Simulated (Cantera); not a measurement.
Cantera run:

```python
import numpy as np
import cantera as ct

gas_names = [...]  # 46 gases of nasa_gas.yaml made of F, H, N, O, Sr
cond_names = """
    H2O(s) H2O(L) Sr(a) Sr(b) Sr(L) SrF2(s) SrF2(L) SrO(s) SrO(L) SrO2H2(s) SrO2H2(L)
""".split()


# ... load() reads the species with a 1 bar reference pressure and builds the phases ...
atoms = {
    'SrF2': {'Sr': 1, 'F': 2},
    'HF': {'H': 1, 'F': 1},
    'N2': {'N': 2},
    'H2O': {'H': 2, 'O': 1},
}
top_T = {}  # K; cautious upper limits of use, not melting points


# ... equilibrate(T, P, feed) seeds the gas with the atoms and calls Mixture.equilibrate('TP', solver="vcs", rtol=1e-11, max_steps=5000) ...
results = []
feed = {'SrF2': 1, 'HF': 1.4, 'N2': 0.15, 'H2O': 0.71}  # mol
P = 13332.2  # Pa
for T in [1525, 1550, 1575, 1600, 1625, 1650, 1675, 1700, 1725, 1750, 1775, 1800, 1825]:
    mix = equilibrate(T, P, feed)
    results.append((T, P, feed, dict(zip(mix.species_names, mix.species_moles))))

top = {s: max(r[3][s] / sum(r[3][g] for g in gas_names) for r in results) for s in gas_names}
cols = sorted((s for s in top if top[s] > 0.001), key=lambda s: -top[s])[:5]
seen = [c for c in cond_names if any(r[3].get(c, 0) > 1e-12 for r in results)]
print("log10 of partial pressures in bar; condensed amounts in mol")
print(f"{'T/K':>10s}" + "".join(f"{s[:9]:>10s}" for s in cols + seen))
for T, P, feed, n in results:
    ng = sum(n[g] for g in gas_names)
    print(f"{T:10.4g}" + "".join(f"{np.log10(max(n[s] / ng * P / 1e5, 1e-99)):10.3f}" for s in cols)
          + "".join(f"{n.get(c, 0):10.4g}" for c in seen))
```

Output:

```
log10 of partial pressures in bar; condensed amounts in mol
       T/K        HF       H2O        N2      SrF2        H2   SrF2(s)   SrF2(L)
      1525    -1.083    -1.378    -2.053    -5.498    -4.519    0.9999         0
      1550    -1.083    -1.378    -2.053    -5.273    -4.426    0.9999         0
      1575    -1.083    -1.379    -2.053    -5.057    -4.336    0.9999         0
      1600    -1.083    -1.379    -2.053    -4.848    -4.249    0.9998         0
      1625    -1.083    -1.379    -2.053    -4.647    -4.164    0.9996         0
      1650    -1.083    -1.379    -2.053    -4.453    -4.082    0.9994         0
      1675    -1.083    -1.379    -2.054    -4.266    -4.003    0.9991         0
      1700    -1.084    -1.380    -2.054    -4.085    -3.926    0.9986         0
      1725    -1.084    -1.380    -2.054    -3.910    -3.851    0.9979         0
      1750    -1.084    -1.381    -2.054    -3.741    -3.778    0.9969         0
      1775    -1.084    -1.382    -2.055    -3.589    -3.708         0    0.9956
      1800    -1.085    -1.382    -2.055    -3.442    -3.639         0    0.9939
      1825    -1.085    -1.383    -2.056    -3.300    -3.573         0    0.9915
```

Method: chemical equilibrium by Gibbs-energy minimisation in Cantera with the NASA 1993 tables (ideal gas, pure condensed phases).
